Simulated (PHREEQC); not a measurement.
Part of a PHREEQC output (ion-association model, phreeqc.dat) (species under 1e-09 mol/kgw left out):

```
Initial solution 1.

-----------------------------Solution composition------------------------------

	Elements           Molality       Moles

	F                 5.870e-03   5.870e-03
	Na                6.900e-04   6.900e-04
	P                 8.300e-03   8.300e-03
	Si                6.800e-04   6.800e-04

----------------------------Description of solution----------------------------

                                       pH  =   2.290      Charge balance
                                       pe  =   4.000
    Specific Conductance (µS/cm,  25°C)  = 2024
                        Density (g/cm³)  =   0.99763
                               Volume (L)  =   1.00335
                        Activity of water  =   1.000
                 Ionic strength (mol/kgw)  =   6.710e-03
                       Mass of water (kg)  =   1.000e+00
                 Total alkalinity (eq/kg)  =  -1.348e-02
                       Temperature (°C)  =  25.00
                  Electrical balance (eq)  =   1.367e-14
 Percent error, 100*(Cat-|An|)/(Cat+|An|)  =   0.00
                               Iterations  =  13
                                  Total H  = 1.110414e+02
                                  Total O  = 5.554023e+01

----------------------------Distribution of species----------------------------

                                               Log       Log       Log    mole V
   Species          Molality    Activity  Molality  Activity     Gamma  cm³/mol

   H+              5.543e-03   5.130e-03    -2.256    -2.290    -0.034      0.00
   H2O             5.551e+01   9.997e-01     1.744    -0.000     0.000     18.07
F             5.870e-03
   HF              2.626e-03   2.630e-03    -2.581    -2.580     0.001     12.50
   SiF6-2          4.772e-04   3.400e-04    -3.321    -3.469    -0.147     42.76
   F-              3.732e-04   3.418e-04    -3.428    -3.466    -0.038     -1.27
   HF2-            3.761e-06   3.449e-06    -5.425    -5.462    -0.038     22.11
   NaF             1.244e-07   1.246e-07    -6.905    -6.905     0.001      7.26
Na            6.900e-04
   Na+             6.899e-04   6.334e-04    -3.161    -3.198    -0.037     -1.41
   NaF             1.244e-07   1.246e-07    -6.905    -6.905     0.001      7.26
P             8.300e-03
   H2PO4-          4.901e-03   4.507e-03    -2.310    -2.346    -0.036     33.26
   H3PO4           3.399e-03   3.404e-03    -2.469    -2.468     0.001     47.41
   HPO4-2          7.656e-08   5.454e-08    -7.116    -7.263    -0.147      6.90
Si            6.800e-04
   SiF6-2          4.772e-04   3.400e-04    -3.321    -3.469    -0.147     42.76
   H4SiO4          2.028e-04   2.031e-04    -3.693    -3.692     0.001     52.08

------------------------------Saturation indices-------------------------------

  Phase               SI** log IAP   log K(298 K,   1 atm)

  Chalcedony       -0.14     -3.69   -3.55  SiO2
  H2(g)           -12.63    -15.73   -3.10  H2
  H2O(g)           -1.50     -0.00    1.50  H2O
  O2(g)           -58.03    -60.92   -2.89  O2
  Quartz            0.29     -3.69   -3.98  SiO2
  SiO2(a)          -0.98     -3.69   -2.71  SiO2

**For a gas, SI = log10(fugacity). Fugacity = pressure * phi / 1 atm.
  For ideal gases, phi = 1.
```

Task: What share of the P does its main species hold, and what mean charge does dissolved P carry?

Result: H2PO4- holds 59 % of the P; over all its species the charge per P is -0.59.

Precipitation was switched off in this run. The solution is supersaturated, for example in Quartz (slow to form), so a real one may precipitate; this is no full list. SiF6-2 is the database's only silicon fluoride. Rows of some solids may be left out of the saturation table. The pe isn't typed and stays at its default of 4, so the indices of metals, sulfur and redox gases mean little. The printed conductance leaves out ions that have no diffusion coefficient in the database.
